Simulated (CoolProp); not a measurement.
A simple Rankine cycle with acetone: condensing at 325.15 K, boiler at 0.449 MPa, turbine inlet 385.6 K, turbine efficiency 0.85, pump efficiency 0.6, no recuperator. Each further row changes one setting.

Model: reference Helmholtz-energy equation of state, Lemmon 2006, in CoolProp. It is a short technical equation, of lower accuracy than the large ones.

```csv
case,thermal efficiency (%),net work (kJ/kg),heat in (kJ/kg),turbine exit temperature (K),volume ratio over the turbine
as stated,11.1,63.6,576,329.3,4.73
turbine inlet 405.6 K,11.2,68.7,613,350.2,4.71
condensing temperature 317.15 K,12.5,74.3,594,320.3,6.19
boiler pressure 0.314 MPa,8.9,52.1,585,343.0,3.33
turbine efficiency 0.75,9.7,56.1,576,334.2,4.82
```
